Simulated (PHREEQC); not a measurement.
Make-up at 5.7 °C: 0.02 mol/kgw NaAlO2. Closed to the air; pH follows from the charge balance.

The numbers come from PHREEQC with the ion-association model, phreeqc.dat.

Question: Give the saturation index SI = log(IAP/K) of Gibbsite (Al(OH)3), Al(OH)3(a) (Al(OH)3), before anything precipitates. Which could form?

Answer: Gibbsite +4.46; Al(OH)3(a) +1.58. Supersaturated: Gibbsite, Al(OH)3(a). (pH 9.34.)

Constants without temperature data keep their 25 °C values here.

A positive SI says that a solid can form, not how fast.
